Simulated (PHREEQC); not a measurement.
PHREEQC input (ion-association model, wateq4f.dat):

```
SOLUTION 1
  temp 65
  units mol/kgw
  pH 7 charge
  Cl 1.26
  Zn 0.63
  Na 0.0034
  S(6) 0.0059
END
```

Output (species under 1e-08 mol/kgw left out):

```
Initial solution 1.

-----------------------------Solution composition------------------------------

	Elements           Molality       Moles

	Cl                1.260e+00   1.260e+00
	Na                3.400e-03   3.400e-03
	S(6)              5.900e-03   5.900e-03
	Zn                6.300e-01   6.300e-01

----------------------------Description of solution----------------------------

                                       pH  =   2.252      Charge balance
                                       pe  =   4.000
                        Activity of water  =   0.979
                 Ionic strength (mol/kgw)  =   9.534e-01
                       Mass of water (kg)  =   1.000e+00
                 Total alkalinity (eq/kg)  =  -8.400e-03
                       Temperature (°C)  =  65.00
                  Electrical balance (eq)  =   2.551e-16
 Percent error, 100*(Cat-|An|)/(Cat+|An|)  =   0.00
                               Iterations  =  10
                                  Total H  = 1.110208e+02
                                  Total O  = 5.552982e+01

----------------------------Distribution of species----------------------------

                                               Log       Log       Log    mole V
   Species          Molality    Activity  Molality  Activity     Gamma  cm³/mol

   H+              7.661e-03   5.595e-03    -2.116    -2.252    -0.137      0.00
   H2O             5.551e+01   9.794e-01     1.744    -0.009     0.000     18.37
Cl            1.260e+00
   Cl-             5.648e-01   3.274e-01    -0.248    -0.485    -0.237     (0)
   ZnCl+           2.774e-01   1.621e-01    -0.557    -0.790    -0.233     (0)
   ZnCl2           5.142e-02   6.404e-02    -1.289    -1.194     0.095     (0)
   ZnCl3-          4.975e-02   2.907e-02    -1.303    -1.537    -0.233     (0)
   ZnCl4-2         4.143e-02   6.310e-03    -1.383    -2.200    -0.817     (0)
   ZnOHCl          5.918e-08   7.371e-08    -7.228    -7.132     0.095     (0)
Na            3.400e-03
   Na+             3.393e-03   2.338e-03    -2.469    -2.631    -0.162     (0)
   NaSO4-          7.001e-06   4.472e-06    -5.155    -5.349    -0.195     (0)
S(6)          5.900e-03
   ZnSO4           2.927e-03   3.645e-03    -2.534    -2.438     0.095     (0)
   SO4-2           2.188e-03   3.052e-04    -2.660    -3.515    -0.855     (0)
   HSO4-           7.388e-04   4.474e-04    -3.131    -3.349    -0.218     (0)
   Zn(SO4)2-2      1.984e-05   6.893e-06    -4.702    -5.162    -0.459     (0)
   NaSO4-          7.001e-06   4.472e-06    -5.155    -5.349    -0.195     (0)
Zn            6.300e-01
   ZnCl+           2.774e-01   1.621e-01    -0.557    -0.790    -0.233     (0)
   Zn+2            2.071e-01   3.883e-02    -0.684    -1.411    -0.727     (0)
   ZnCl2           5.142e-02   6.404e-02    -1.289    -1.194     0.095     (0)
   ZnCl3-          4.975e-02   2.907e-02    -1.303    -1.537    -0.233     (0)
   ZnCl4-2         4.143e-02   6.310e-03    -1.383    -2.200    -0.817     (0)
   ZnSO4           2.927e-03   3.645e-03    -2.534    -2.438     0.095     (0)
   Zn(SO4)2-2      1.984e-05   6.893e-06    -4.702    -5.162    -0.459     (0)
   ZnOH+           1.409e-07   1.082e-07    -6.851    -6.966    -0.115     (0)
   ZnOHCl          5.918e-08   7.371e-08    -7.228    -7.132     0.095     (0)

------------------------------Saturation indices-------------------------------

  Phase               SI** log IAP   log K(338 K,   1 atm)

  Bianchite        -3.20     -4.98   -1.78  ZnSO4:6H2O
  Goslarite        -3.32     -4.99   -1.67  ZnSO4:7H2O
  H2(g)           -12.50    -15.81   -3.30  H2
  H2O(g)           -0.61     -0.01    0.60  H2O
  Halite           -4.78     -3.12    1.66  NaCl
  Mirabilite       -9.40     -8.87    0.53  Na2SO4:10H2O
  O2(g)           -46.32    -49.40   -3.08  O2
  Thenardite       -8.55     -8.78   -0.23  Na2SO4
  Zincite(c)       -6.16      3.08    9.24  ZnO
  Zincosite        -6.27     -4.93    1.35  ZnSO4
  Zn(OH)2-a        -9.37      3.08   12.45  Zn(OH)2
  Zn(OH)2-b        -8.67      3.08   11.75  Zn(OH)2
  Zn(OH)2-c        -9.12      3.08   12.20  Zn(OH)2
  Zn(OH)2-e        -8.42      3.08   11.50  Zn(OH)2
  Zn(OH)2-g        -8.63      3.08   11.71  Zn(OH)2
  Zn2(OH)2SO4      -9.35     -1.85    7.50  Zn2(OH)2SO4
  Zn2(OH)3Cl      -11.78      3.42   15.20  Zn2(OH)3Cl
  Zn3O(SO4)2      -20.41     -6.77   13.64  ZnO:2ZnSO4
  Zn4(OH)6SO4     -24.10      4.30   28.40  Zn4(OH)6SO4
  Zn5(OH)8Cl2     -28.58      9.92   38.50  Zn5(OH)8Cl2
  ZnCl2            -7.89     -2.38    5.51  ZnCl2
  ZnMetal         -31.98     -9.41   22.57  Zn
  ZnO(a)           -8.23      3.08   11.31  ZnO
  ZnSO4:H2O        -3.44     -4.94   -1.49  ZnSO4:H2O

**For a gas, SI = log10(fugacity). Fugacity = pressure * phi / 1 atm.
  For ideal gases, phi = 1.
```

This is a speciation only: nothing precipitates in the calculation. Ionic strength above about 0.7 mol/kgw puts this run outside the model's range. Away from 25 °C the constants follow the database's enthalpies or fits; those with neither stay at their 25 °C values. Rows of some solids may be left out of the saturation table. The pe isn't typed and stays at its default of 4, so the indices of metals, sulfur and redox gases mean little. Solids whose constants lack an enthalpy keep their 25 °C log K in the table.
